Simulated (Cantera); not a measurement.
A Cantera script and its output.

```python
import numpy as np
import cantera as ct

gas = ct.Solution("gri30.yaml")


def delay(T, t_max=10):
    gas.TPX = T, 250000, {'CH3OH': 1, 'O2': 1.36, 'N2': 4.91}
    reactor = ct.IdealGasConstPressureReactor(gas, clone=False)
    net = ct.ReactorNet([reactor])
    net.rtol, net.atol = 1e-8, 1e-16
    while net.time < t_max:
        t_old, T_old = net.time, reactor.T
        net.step()
        if reactor.T > T + 400:  # ignition: a rise of 400 K
            return t_old + (T + 400 - T_old) / (reactor.T - T_old) * (net.time - t_old)
    return np.nan


taus = []
for T in [1100, 1175, 1250, 1325, 1400]:
    taus.append(delay(T))
    print(f"T0 = {T:6g} K   tau = {taus[-1]:.4e} s")

# d ln(tau) / d ln(k), from doubling and halving each rate constant
T, sens = 1175, []
for i in range(gas.n_reactions):
    gas.set_multiplier(2.0, i)
    up = delay(T)
    gas.set_multiplier(0.5, i)
    down = delay(T)
    gas.set_multiplier(1.0, i)
    sens.append((np.log(up / down) / np.log(4.0), gas.reaction(i).equation))
sens.sort(key=lambda x: -abs(x[0]))
print(f"sensitivities at {T} K")
for s, eq in sens[:10]:
    print(f"{s:8.3f}  {eq}")
```

It prints:

```
T0 =   1100 K   tau = 2.5983e-02 s
T0 =   1175 K   tau = 6.4281e-03 s
T0 =   1250 K   tau = 1.9046e-03 s
T0 =   1325 K   tau = 6.6046e-04 s
T0 =   1400 K   tau = 2.6331e-04 s
sensitivities at 1175 K
  -0.319  2 OH (+M) <=> H2O2 (+M)
  -0.237  CH2O + HO2 <=> H2O2 + HCO
  -0.175  CH3 + OH (+M) <=> CH3OH (+M)
  -0.145  CH2(S) + H2O (+M) <=> CH3OH (+M)
  -0.072  CH2O + O2 <=> HCO + HO2
  -0.069  H + O2 <=> O + OH
   0.064  CH3OH + H <=> CH2OH + H2
  -0.059  CH3OH + OH <=> CH3O + H2O
  -0.049  CH2O + H (+M) <=> CH3O (+M)
   0.048  CH3O + O2 <=> CH2O + HO2
```

Computed with Cantera and GRI-Mech 3.0 (53 species, 325 reactions). GRI-Mech 3.0 was tuned for natural gas; its chemistry of methanol as a main component is partial and can be far from experiment.
